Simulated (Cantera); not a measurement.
Feed: 1 mol SiC, 0.34 mol CO2, 2.7 mol H2, 0.28 mol N2, equilibrated at 10.0 mbar.

These are equilibrium values from Cantera (NASA tables, ideal gas, pure condensed phases), not measurements of a reactor. Candidate condensed phases: C, C6H6, C7H8, C8H18, H2O, Si, SiC, SiO2, Si2N2O, Si3N4; 151 gas species. N2 is the only nitrogen source here; it is nearly inert below about 1500 K, so the nitride shown seldom forms there in practice. Mutual solubility and eutectic melting of coexisting phases are not modelled. The numbers say what is thermodynamically allowed, not how fast it happens.

**Question.** At 1200 °C, list the 7 most abundant gas species with their mole fractions, and the condensed phases.

**Answer.** H2 0.786, CO 0.165, N2 0.0486, SiO 0.000349, HCN 0.000155, H 0.000112, CH4 1.65e-5. Condensed: SiC(s) + Si2N2O(s).
